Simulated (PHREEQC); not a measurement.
Part of a PHREEQC output (ion-association model, wateq4f.dat) (species under 1e-09 mol/kgw left out):

```
Initial solution 1.

-----------------------------Solution composition------------------------------

	Elements           Molality       Moles

	Cl                3.900e-04   3.900e-04
	Cu(2)             1.300e-02   1.300e-02
	Na                6.000e-02   6.000e-02
	S(6)              4.300e-02   4.300e-02

----------------------------Description of solution----------------------------

                                       pH  =   3.844      Charge balance
                                       pe  =   4.000
                        Activity of water  =   0.998
                 Ionic strength (mol/kgw)  =   1.102e-01
                       Mass of water (kg)  =   1.000e+00
                 Total alkalinity (eq/kg)  =  -3.900e-04
                       Temperature (°C)  =  25.00
                  Electrical balance (eq)  =  -2.677e-11
 Percent error, 100*(Cat-|An|)/(Cat+|An|)  =  -0.00
                               Iterations  =   9
                                  Total H  = 1.110128e+02
                                  Total O  = 5.567822e+01

----------------------------Distribution of species----------------------------

                                               Log       Log       Log    mole V
   Species          Molality    Activity  Molality  Activity     Gamma  cm³/mol

   H+              1.742e-04   1.431e-04    -3.759    -3.844    -0.085      0.00
   H2O             5.551e+01   9.982e-01     1.744    -0.001     0.000     18.07
Cl            3.900e-04
   Cl-             3.873e-04   2.932e-04    -3.412    -3.533    -0.121     (0)
   CuCl+           2.719e-06   2.073e-06    -5.566    -5.683    -0.118     (0)
Cu(2)         1.300e-02
   Cu+2            6.741e-03   2.627e-03    -2.171    -2.581    -0.409     (0)
   CuSO4           6.256e-03   6.416e-03    -2.204    -2.193     0.011     (0)
   CuCl+           2.719e-06   2.073e-06    -5.566    -5.683    -0.118     (0)
   CuOH+           2.404e-07   1.833e-07    -6.619    -6.737    -0.118     (0)
   Cu2(OH)2+2      4.057e-08   1.470e-08    -7.392    -7.833    -0.441     (0)
   Cu(OH)2         2.605e-09   2.671e-09    -8.584    -8.573     0.011     (0)
Na            6.000e-02
   Na+             5.663e-02   4.400e-02    -1.247    -1.357    -0.110     (0)
   NaSO4-          3.372e-03   2.638e-03    -2.472    -2.579    -0.107     (0)
S(6)          4.300e-02
   SO4-2           3.316e-02   1.196e-02    -1.479    -1.922    -0.443     (0)
   CuSO4           6.256e-03   6.416e-03    -2.204    -2.193     0.011     (0)
   NaSO4-          3.372e-03   2.638e-03    -2.472    -2.579    -0.107     (0)
   HSO4-           2.162e-04   1.664e-04    -3.665    -3.779    -0.114     (0)

------------------------------Saturation indices-------------------------------

  Phase               SI** log IAP   log K(298 K,   1 atm)

  Antlerite        -2.58      5.71    8.29  Cu3(OH)4SO4
  Atacamite        -4.50      2.84    7.34  Cu2(OH)3Cl
  Brochantite      -4.52     10.82   15.34  Cu4(OH)6SO4
  Chalcanthite     -1.87     -4.51   -2.64  CuSO4:5H2O
  Cu(OH)2          -3.53      5.11    8.64  Cu(OH)2
  CuOCuSO4        -10.93      0.60   11.53  CuO:CuSO4
  CuSO4            -7.51     -4.50    3.01  CuSO4
  H2(g)           -15.69    -18.84   -3.15  H2
  H2O(g)           -1.51     -0.00    1.51  H2O
  Halite           -6.47     -4.89    1.58  NaCl
  Langite          -5.97     10.82   16.79  Cu4(OH)6SO4:H2O
  Melanothallite  -13.38     -9.65    3.73  CuCl2
  Mirabilite       -3.53     -4.64   -1.11  Na2SO4:10H2O
  O2(g)           -51.81    -54.70   -2.89  O2
  Tenorite         -2.51      5.11    7.62  CuO
  Thenardite       -4.46     -4.64   -0.18  Na2SO4

**For a gas, SI = log10(fugacity). Fugacity = pressure * phi / 1 atm.
  For ideal gases, phi = 1.
```

**Question.** What share of the S does its main species hold, and what mean charge does dissolved S carry?

**Answer.** SO4-2 holds 77 % of the S; over all its species the charge per S is -1.63.

This is a speciation only: nothing precipitates in the calculation. Complexes and solids missing from the database can't appear. Rows of some solids may be left out of the saturation table. The pe isn't typed and stays at its default of 4, so the indices of metals, sulfur and redox gases mean little.
